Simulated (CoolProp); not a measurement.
A single-stage vapour-compression cycle with the fluid: evaporating at 248.15 K (dew point), condensing at 273.15 K (bubble point), superheat 10 K, subcooling 2 K, compressor efficiency 0.7, no pressure losses. The same conditions are run with several fluids, on thermodynamics alone (safety and materials aside).

Model: reference Helmholtz-energy equation of state of each fluid (R134a: Tillner-Roth 1994; hydrogen sulfide: Lemmon 2006; dimethyl ether: Wu 2011; fluoroethane (R161): Wu 2012; R1234yf: Lemmon 2022; R404A: Lemmon 2003), in CoolProp. Blends and air are pseudo-pure fits.

```
fluid                cooling COP  pressure ratio  discharge temperature (K)  refrigerating effect (kJ/kg)  volumetric capacity (kJ/m³)
-------------------  -----------  --------------  -------------------------  ----------------------------  ---------------------------
R134a                       6.36            2.75                      299.4                           194                         1020
hydrogen sulfide            6.12            2.25                      336.8                           465                         3590
dimethyl ether              6.39            2.66                      308.4                           427                          949
fluoroethane (R161)         6.31            2.50                      311.5                           375                         1530
R1234yf                     6.33            2.57                      291.0                           158                         1080
R404A                       6.05            2.47                      296.0                           164                         1990
```
